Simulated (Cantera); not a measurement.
What does this Cantera script print?

```python
import numpy as np
import cantera as ct

gas_names = """
    O2 N2
""".split()
cond_names = """
    V(cr) VN(s) VO(s) V2O3(s) V2O4(II) V2O5(L)
""".split()


# ... load() reads the species with a 1 bar reference pressure and builds the phases ...
species = {s.name: s for s in load("nasa_gas.yaml", gas_names) + load("nasa_condensed.yaml", cond_names)}
T = 975
g = {n: (s.thermo.h(T) - T * s.thermo.s(T)) / (ct.gas_constant * T * np.log(10)) for n, s in species.items()}
valid = cond_names  # the entries whose range holds T


def stable(la, lb):
    # potentials (over RT ln 10) of the two non-metals from log10 p(O2) and log10 p(N2) in bar
    mu = {}
    mu["O"] = (g["O2"] + la) / 2
    mu["N"] = (g["N2"] + lb) / 2
    cost = {}
    for n in valid:
        c = species[n].composition
        cost[n] = (g[n] - sum(c.get(e, 0) * m for e, m in mu.items())) / c["V"]
    return min(cost, key=cost.get)


results = []
for lb in [0, -2.3, -4.6, -6.9, -9.2, -11.5, -13.8, -16.1, -18.4, -20.7, -23]:
    row = [stable(la, lb) for la in [-33, -30.8, -28.6, -26.4, -24.2, -22, -19.8, -17.6, -15.4, -13.2, -11, -8.8, -6.6, -4.4, -2.2, 0]]
    results.append(row)
    print(f"{lb:6.1f}  " + " ".join(f"{valid.index(n):x}" for n in row))
print("key: " + ", ".join(f"{i:x} {n}" for i, n in enumerate(valid)))
```

Result:

```
   0.0  1 1 1 1 3 3 3 3 3 4 4 4 4 4 5 5
  -2.3  1 1 1 3 3 3 3 3 3 4 4 4 4 4 5 5
  -4.6  1 1 1 3 3 3 3 3 3 4 4 4 4 4 5 5
  -6.9  1 1 3 3 3 3 3 3 3 4 4 4 4 4 5 5
  -9.2  1 2 3 3 3 3 3 3 3 4 4 4 4 4 5 5
 -11.5  2 2 3 3 3 3 3 3 3 4 4 4 4 4 5 5
 -13.8  2 2 3 3 3 3 3 3 3 4 4 4 4 4 5 5
 -16.1  2 2 3 3 3 3 3 3 3 4 4 4 4 4 5 5
 -18.4  2 2 3 3 3 3 3 3 3 4 4 4 4 4 5 5
 -20.7  2 2 3 3 3 3 3 3 3 4 4 4 4 4 5 5
 -23.0  2 2 3 3 3 3 3 3 3 4 4 4 4 4 5 5
key: 0 V(cr), 1 VN(s), 2 VO(s), 3 V2O3(s), 4 V2O4(II), 5 V2O5(L)
```

Cantera with NASA thermochemical tables; ideal gases at 1 bar, condensed phases pure. VN, VO: taken at fixed stoichiometry. Not in the tables: V3O5 to V6O13, V2N.
